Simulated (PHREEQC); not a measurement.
Model water analysis in mg/L, 25 °C, pH 7.27, pe -0.9:

| constituent | mg/L |
|---|---|
| Na | 3.45 |
| K | 0.016 |
| Ca | 19.3 |
| Mg | 7.04 |
| Cl | 17.8 |
| S(6) as SO4 | 14.9 |
| Alkalinity as HCO3 | 49.8 |
| N(-3) as NH4 | 0.571 |
| Ba | 2.75 |
| Br | 0.0144 |
| Fe(2) | 0.143 |
| B | 0.0104 |
| Si as SiO2 | 0.0231 |

Valence states are taken as typed.

All values are PHREEQC results (ion-association model, phreeqc.dat), not measurements.

- ionic strength = 0.00258 mol/kgw
- specific conductance = 183 µS/cm
- charge-balance error = 4.2 %

| species | molality | activity | log γ |
|---|---|---|---|
| HCO3- | 0.000807 | 0.000764 | -0.024 |
| Cl- | 0.000502 | 0.000475 | -0.024 |
| Ca+2 | 0.000470 | 0.000377 | -0.095 |
| Mg+2 | 0.000281 | 0.000226 | -0.094 |
| Na+ | 0.000150 | 0.000142 | -0.024 |
| SO4-2 | 0.000141 | 0.000113 | -0.096 |
| CO2 | 9.22e-5 | 9.22e-5 | 0.000 |
| NH4+ | 3.13e-5 | 2.96e-5 | -0.025 |
| Ba+2 | 1.90e-5 | 1.52e-5 | -0.097 |
| CaSO4 | 7.56e-6 | 7.57e-6 | 0.000 |
| MgSO4 | 5.98e-6 | 5.98e-6 | 0.000 |
| CaHCO3+ | 3.88e-6 | 3.68e-6 | -0.024 |
| Fe+2 | 2.33e-6 | 1.88e-6 | -0.094 |
| MgHCO3+ | 2.14e-6 | 2.02e-6 | -0.024 |
| H3BO3 | 9.51e-7 | 9.52e-7 | 0.000 |

No solid was allowed to form. Examples of supersaturated solids here: Barite. Others may be too.
